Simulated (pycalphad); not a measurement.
Computed with pycalphad from the COST 507 light-alloy database (1999), at 1 atm. No gas phase is included, though pure Mg would boil below 1650 K. The data set is of 1999 and partly superseded. Kinetics are ignored, which matters at the lower temperatures.

**Question.** How does the equilibrium phase assembly of Mg-4.33Si-9.306Cu (wt.%) change on cooling from 1650 K to 370 K?

**Answer.** 
```
T (K)          phases above          phases below
-----  --------------------  --------------------
988.4                liquid        liquid + MG2SI
879.7        liquid + MG2SI  hcp + liquid + MG2SI
751.5  hcp + liquid + MG2SI   CUMG2 + hcp + MG2SI
```
Changes were sought between steps of 40 K, so a narrower field can be missed.

Database names, with the compositions (at.%) that they take in these runs: MG2SI: Mg 67 Si 33; CUMG2: Mg 67 Cu 33.
